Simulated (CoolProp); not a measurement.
The fluid at 445.23 K and 0.668 MPa is throttled through a valve to 0.0324 MPa with no heat exchange. The same conditions are run with several fluids, on thermodynamics alone (safety and materials aside).

Values from CoolProp's reference Helmholtz-energy equation of state of each fluid (decamethyltetrasiloxane (MD2M): Thol 2017; dodecamethylpentasiloxane (MD3M): Thol 2019; p-xylene: Zhou 2012; n-dodecane: Lemmon 2004; n-decane: Lemmon 2006).

```json
[
 {"fluid": "decamethyltetrasiloxane (MD2M)", "temperature change (K)": "-19.3", "final phase": "two-phase, vapour fraction 0.273", "final density (kg/m³)": "10.6"},
 {"fluid": "dodecamethylpentasiloxane (MD3M)", "temperature change (K)": "+0.1", "final phase": "liquid", "final density (kg/m³)": "722"},
 {"fluid": "p-xylene", "temperature change (K)": "-71.8", "final phase": "two-phase, vapour fraction 0.422", "final density (kg/m³)": "2.67"},
 {"fluid": "n-dodecane", "temperature change (K)": "+0.1", "final phase": "liquid", "final density (kg/m³)": "633"},
 {"fluid": "n-decane", "temperature change (K)": "-37.9", "final phase": "two-phase, vapour fraction 0.344", "final density (kg/m³)": "4.05"}
]
```
